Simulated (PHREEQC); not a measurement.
Na3PO4 is added in steps, without added water, to 1 kg of water holding 0.0015 mol HNO3, 0.00071 mol CuSO4 and 0.027 mol KCl, at 55 °C. Oxygen is held at 0.21 atm. No CO2 enters from the air. Only these solids could form: Tenorite, Brochantite, Antlerite, Atacamite, Cu2(OH)3NO3, Cu3(PO4)2:3H2O, Halite, Mirabilite, Chalcanthite.

Base run: PHREEQC, ion-association model, wateq4f.dat. Each further column changes one thing. The table gives pH.

```tsv
Na3PO4 added (mol)	base	KCl left out	HNO3 replaced by Cu(NO3)2 at the same molality	CuSO4 replaced by Rb2SO4 at the same molality	no solid may form
0	2.91	2.89	…	2.91	2.91
0.01519	10.99	11.02	…	11.04	10.99
0.02531	11.17	11.19	…	11.20	11.17
0.0405	11.30	11.31	…	11.32	11.30
0.05569	11.37	11.38	…	11.39	11.37
0.06581	11.40	11.41	11.39	11.42	11.40
0.081	11.44	11.45	11.43	11.46	11.44
```

Task: Complete the blanks.

Result: 
- 0, HNO3 replaced by Cu(NO3)2 at the same molality: 4.59
- 0.01519, HNO3 replaced by Cu(NO3)2 at the same molality: 10.93
- 0.02531, HNO3 replaced by Cu(NO3)2 at the same molality: 11.14
- 0.0405, HNO3 replaced by Cu(NO3)2 at the same molality: 11.28
- 0.05569, HNO3 replaced by Cu(NO3)2 at the same molality: 11.35

H3PO4, which wateq4f.dat lacks, is added to it with the constant of phreeqc.dat. Away from 25 °C the constants follow the database's enthalpies or fits; those with neither stay at their 25 °C values. The database has no phosphate complexes of Cu. The database's constant for dissolved Cu(OH)2 is higher than later reviews accept. In at least one series the solution becomes supersaturated in solids that the run did not let form, among them Tenorite, Brochantite, Atacamite. Solids allowed in the column 'KCl left out': Tenorite, Brochantite, Antlerite, Cu2(OH)3NO3, Cu3(PO4)2:3H2O, Mirabilite, Chalcanthite. Solids allowed in the column 'CuSO4 replaced by Rb2SO4 at the same molality': Halite, Mirabilite.
